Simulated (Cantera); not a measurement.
Cantera run:

```python
import numpy as np
import cantera as ct

gas_names = """
    C CCL CCLF3 CCL2 CCL2F2 CCL3 CCL3F CCL4 CF CF2 CF3 CF4 CH CHCL CHCLF2 CHCL2F CHCL3 CHF3 CH2 CH2CLF
    CH2CL2 CH2F2 CH3 CH3CL CH3F CH4 C2 C2CL2 C2CL4 C2CL6 C2F2 C2F4 C2H C2HCL C2HF C2H2,acetylene
    C2H2,vinylidene C2H3,vinyl C2H4 C2H5 C2H6 C3 C3H3,propargyl C3H4,allene C3H4,propyne C3H4,cyclo-
    C3H5,allyl C3H6,propylene C3H6,cyclo- C3H7,n-propyl C3H7,i-propyl C3H8 C4 C4H2 C4H4,1,3-cyclo-
    C4H6,butadiene C4H6,2-butyne C4H6,cyclo- C4H8,1-butene C4H8,cis2-buten C4H8,tr2-butene
    C4H8,isobutene C4H8,cyclo- C4H9,n-butyl C4H9,i-butyl C4H9,s-butyl C4H9,t-butyl C4H10,isobutane
    C4H10,n-butane C5 C5H6,1,3cyclo- C5H8,cyclo- C5H10,1-pentene C5H10,cyclo- C5H11,pentyl
    C5H11,t-pentyl C5H12,n-pentane C5H12,i-pentane CH3C(CH3)2CH3 C6H2 C6H5,phenyl C6H6 C6H10,cyclo-
    C6H12,1-hexene C6H12,cyclo- C6H13,n-hexyl C7H7,benzyl C7H8 C7H14,1-heptene C7H15,n-heptyl
    C7H16,n-heptane C8H8,styrene C8H10,ethylbenz C8H16,1-octene C8H17,n-octyl C8H18,isooctane
    C8H18,n-octane C9H19,n-nonyl C10H8,naphthale C10H21,n-decyl C12H9,o-bipheny C12H10,bipheny CL CLF
    CLF3 CL2 F F2 H HCL HF H2 H2F2 H3F3 H4F4 H5F5 H6F6 H7F7
""".split()
cond_names = """
    C(gr) C6H6(L) C7H8(L) C8H18(L),n-octa
""".split()


def load(file, names, dense=False):
    # The tables refer to 1 bar. Condensed volumes are neglected.
    table = {s.name: s for s in ct.Species.list_from_file(file)}
    out = []
    for n in names:
        d = dict(table[n].input_data)
        d["thermo"] = dict(d["thermo"], **{"reference-pressure": 1e5})
        if dense:
            d["equation-of-state"] = {"model": "constant-volume", "density": "1e6 g/cm^3"}
        out.append(ct.Species.from_dict(d))
    return out


gas = ct.Solution(thermo="ideal-gas", species=load("nasa_gas.yaml", gas_names))
cond = {s.name: ct.Solution(thermo="fixed-stoichiometry", species=[s], name=s.name)
        for s in load("nasa_condensed.yaml", cond_names, dense=True)}
atoms = {
    'CF4': {'C': 1, 'F': 4},
    'HCl': {'H': 1, 'CL': 1},
}
top_T = {'C(gr)': 4500}  # K; cautious upper limits of use, not melting points


def equilibrate(T, P, feed):
    n = {}
    for name, mol in feed.items():
        for a, k in atoms[name].items():
            n[a] = n.get(a, 0.0) + k * mol
    gas.TPX = T, P, n
    mass = sum(n.values()) * gas.mean_molecular_weight
    gas.equilibrate("TP")
    valid = [c for c in cond.values() if c.min_temp <= T <= top_T.get(c.name, c.max_temp)]
    mix = ct.Mixture([(gas, mass / gas.mean_molecular_weight)] + [(c, 0.0) for c in valid])
    mix.T, mix.P = T, P
    mix.equilibrate("TP", solver="vcs", rtol=1e-11, max_steps=5000)
    return mix


results = []
feed = {'CF4': 1, 'HCl': 0.13}  # mol
P = 13332.2  # Pa
for T in [2000, 2150, 2300, 2450, 2600, 2750, 2900, 3050]:
    mix = equilibrate(T, P, feed)
    results.append((T, P, feed, dict(zip(mix.species_names, mix.species_moles))))

top = {s: max(r[3][s] / sum(r[3][g] for g in gas_names) for r in results) for s in gas_names}
cols = sorted((s for s in top if top[s] > 1e-06), key=lambda s: -top[s])[:9]
seen = [c for c in cond_names if any(r[3].get(c, 0) > 1e-12 for r in results)]
print("log10 of partial pressures in bar; condensed amounts in mol")
print(f"{'T/K':>10s}" + "".join(f"{s[:9]:>10s}" for s in cols + seen))
for T, P, feed, n in results:
    ng = sum(n[g] for g in gas_names)
    print(f"{T:10.4g}" + "".join(f"{np.log10(max(n[s] / ng * P / 1e5, 1e-99)):10.3f}" for s in cols)
          + "".join(f"{n.get(c, 0):10.4g}" for c in seen))
```

Result:

```
log10 of partial pressures in bar; condensed amounts in mol
       T/K       CF4         F       CF2        HF        CL        CF       CF3     CCLF3        C3     C(gr)
      2000    -0.995    -3.196    -2.450    -1.860    -1.894    -5.529    -3.283    -3.400   -10.557   0.01498
      2150    -1.022    -2.545    -2.124    -1.872    -1.886    -4.901    -2.975    -3.733   -10.030         0
      2300    -1.077    -1.938    -1.952    -1.901    -1.908    -4.507    -2.779    -4.122   -10.149         0
      2450    -1.229    -1.505    -1.710    -1.978    -1.982    -3.969    -2.613    -4.523    -9.377         0
      2600    -1.597    -1.234    -1.506    -2.112    -2.115    -3.394    -2.587    -5.067    -8.061         0
      2750    -2.283    -1.123    -1.423    -2.224    -2.225    -2.848    -2.794    -5.771    -6.395         0
      2900    -3.131    -1.094    -1.441    -2.264    -2.265    -2.380    -3.141    -6.505    -4.752         0
      3050    -3.991    -1.073    -1.543    -2.293    -2.292    -2.039    -3.545    -7.249    -3.498         0
```

These are equilibrium values from Cantera (NASA tables, ideal gas, pure condensed phases), not measurements of a reactor. Gases not in the tables: C2F6 and larger saturated fluorocarbons.
